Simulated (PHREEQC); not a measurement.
Synthetic water in mmol/kgw, 20 °C, pH 7.5, pe 8.9: Na 149; K 27.6; Ca 62.1; Mg 6.94; Cl 295; S(6) 16; Alkalinity (meq/kgw) 0.649; Ba 0.02; Cd 3.64.

Cl is adjusted to close the charge balance.
Valence states are taken as typed.

Computed with PHREEQC (ion-association model, wateq4f.dat).

This is a speciation only: nothing precipitates in the calculation.

Problem. Order these Ca species by the share of Ca that they hold, largest first: CaSO4, CaHCO3+, Ca+2.

Solution. Ca+2 (91 %), CaSO4 (8.5 %), CaHCO3+ (0.14 %)

The pH is 7.50 and the ionic strength 0.375 mol/kgw. The solution is supersaturated, for example in Otavite, Barite, so a real one may precipitate; this is no full list.
